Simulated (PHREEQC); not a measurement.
PHREEQC input (ion-association model, wateq4f.dat):

```
SOLUTION 1
  temp 20
  units mol/kgw
  pH 7 charge
  S(6) 0.194
  Cu(2) 0.19
END
```

Output:

```
Initial solution 1.

-----------------------------Solution composition------------------------------

	Elements           Molality       Moles

	Cu(2)             1.900e-01   1.900e-01
	S(6)              1.940e-01   1.940e-01

----------------------------Description of solution----------------------------

                                       pH  =   2.697      Charge balance
                                       pe  =   4.000
                        Activity of water  =   0.995
                 Ionic strength (mol/kgw)  =   3.705e-01
                       Mass of water (kg)  =   1.000e+00
                 Total alkalinity (eq/kg)  =  -8.000e-03
                       Temperature (°C)  =  20.00
                  Electrical balance (eq)  =  -3.386e-10
 Percent error, 100*(Cat-|An|)/(Cat+|An|)  =  -0.00
                               Iterations  =   9
                                  Total H  = 1.110204e+02
                                  Total O  = 5.628222e+01

----------------------------Distribution of species----------------------------

                                               Log       Log       Log    mole V
   Species          Molality    Activity  Molality  Activity     Gamma  cm³/mol

   H+              2.587e-03   2.007e-03    -2.587    -2.697    -0.110      0.00
   OH-             5.109e-12   3.366e-12   -11.292   -11.473    -0.181     (0)
   H2O             5.551e+01   9.951e-01     1.744    -0.002     0.000     18.05
Cu(2)         1.900e-01
   CuSO4           9.767e-02   1.064e-01    -1.010    -0.973     0.037     (0)
   Cu+2            9.232e-02   2.540e-02    -1.035    -1.595    -0.561     (0)
   CuOH+           1.868e-07   1.259e-07    -6.729    -6.900    -0.171     (0)
   Cu2(OH)2+2      1.454e-08   4.187e-09    -7.837    -8.378    -0.541     (0)
   Cu(OH)2         1.198e-10   1.304e-10    -9.922    -9.885     0.037     (0)
   Cu(OH)3-        5.318e-21   3.896e-21   -20.274   -20.409    -0.135     (0)
   Cu(OH)4-2       1.338e-30   3.854e-31   -29.874   -30.414    -0.541     (0)
H(0)          5.510e-17
   H2              2.755e-17   3.000e-17   -16.560   -16.523     0.037     (0)
O(0)          0.000e+00
   O2              0.000e+00   0.000e+00   -61.017   -60.980     0.037     (0)
S(6)          1.940e-01
   CuSO4           9.767e-02   1.064e-01    -1.010    -0.973     0.037     (0)
   SO4-2           9.091e-02   2.125e-02    -1.041    -1.673    -0.631     (0)
   HSO4-           5.414e-03   3.726e-03    -2.267    -2.429    -0.162     (0)

------------------------------Saturation indices-------------------------------

  Phase               SI** log IAP   log K(293 K,   1 atm)

  Antlerite        -3.97      4.32    8.29  Cu3(OH)4SO4
  Brochantite      -7.22      8.12   15.34  Cu4(OH)6SO4
  Chalcanthite     -0.62     -3.28   -2.66  CuSO4:5H2O
  Cu(OH)2          -5.04      3.80    8.83  Cu(OH)2
  CuOCuSO4        -11.45      0.53   11.97  CuO:CuSO4
  CuSO4            -6.50     -3.27    3.24  CuSO4
  H2(g)           -13.39    -16.52   -3.13  H2
  H2O(g)           -1.64     -0.00    1.64  H2O
  Langite          -9.17      8.12   17.29  Cu4(OH)6SO4:H2O
  O2(g)           -58.13    -60.98   -2.85  O2
  Tenorite         -4.01      3.80    7.81  CuO

**For a gas, SI = log10(fugacity). Fugacity = pressure * phi / 1 atm.
  For ideal gases, phi = 1.
```

This is a speciation only: nothing precipitates in the calculation. Rows of some solids may be left out of the saturation table. The pe isn't typed and stays at its default of 4, so the indices of metals, sulfur and redox gases mean little.
